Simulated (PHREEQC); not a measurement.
Part of a PHREEQC output (ion-association model, phreeqc.dat) (species under 1e-09 mol/kgw left out):

```
Initial solution 1.

-----------------------------Solution composition------------------------------

	Elements           Molality       Moles

	Cu(2)             1.100e-01   1.100e-01
	Mg                4.600e-03   4.600e-03
	S(6)              1.376e-01   1.376e-01

----------------------------Description of solution----------------------------

                                       pH  =   1.847      Charge balance
                                       pe  =   4.000
    Specific Conductance (µS/cm,  25°C)  = 15230
                        Density (g/cm³)  =   1.01615
                               Volume (L)  =   1.00415
                        Activity of water  =   0.996
                 Ionic strength (mol/kgw)  =   2.570e-01
                       Mass of water (kg)  =   1.000e+00
                 Total alkalinity (eq/kg)  =  -4.600e-02
                       Temperature (°C)  =  25.00
                  Electrical balance (eq)  =   1.698e-09
 Percent error, 100*(Cat-|An|)/(Cat+|An|)  =   0.00
                               Iterations  =  10
                                  Total H  = 1.110584e+02
                                  Total O  = 5.605662e+01

----------------------------Distribution of species----------------------------

                                               Log       Log       Log    mole V
   Species          Molality    Activity  Molality  Activity     Gamma  cm³/mol

   H+              1.804e-02   1.422e-02    -1.744    -1.847    -0.103      0.00
   H2O             5.551e+01   9.963e-01     1.744    -0.002     0.000     18.07
Cu(2)         1.100e-01
   Cu+2            5.875e-02   1.785e-02    -1.231    -1.748    -0.517    -25.68
   CuSO4           5.125e-02   5.437e-02    -1.290    -1.265     0.026     13.09
   CuOH+           1.788e-08   1.251e-08    -7.748    -7.903    -0.155     (0)
Mg            4.600e-03
   MgSO4           2.378e-03   2.523e-03    -2.624    -2.598     0.026      5.84
   Mg+2            2.222e-03   7.216e-04    -2.653    -3.142    -0.488    -20.83
S(6)          1.376e-01
   SO4-2           5.601e-02   1.492e-02    -1.252    -1.826    -0.575     16.31
   CuSO4           5.125e-02   5.437e-02    -1.290    -1.265     0.026     13.09
   HSO4-           2.796e-02   2.062e-02    -1.553    -1.686    -0.132     40.70
   MgSO4           2.378e-03   2.523e-03    -2.624    -2.598     0.026      5.84

------------------------------Saturation indices-------------------------------

  Phase               SI** log IAP   log K(298 K,   1 atm)

  H2(g)           -11.74    -14.84   -3.10  H2
  H2O(g)           -1.50     -0.00    1.50  H2O
  O2(g)           -59.80    -62.69   -2.89  O2

**For a gas, SI = log10(fugacity). Fugacity = pressure * phi / 1 atm.
  For ideal gases, phi = 1.
```

What share of the S does its main species hold, and what mean charge does dissolved S carry?

SO4-2 holds 41 % of the S; over all its species the charge per S is -1.02.

This is a speciation only: nothing precipitates in the calculation. Complexes and solids missing from the database can't appear. Rows of some solids may be left out of the saturation table. The pe isn't typed and stays at its default of 4, so the indices of metals, sulfur and redox gases mean little.
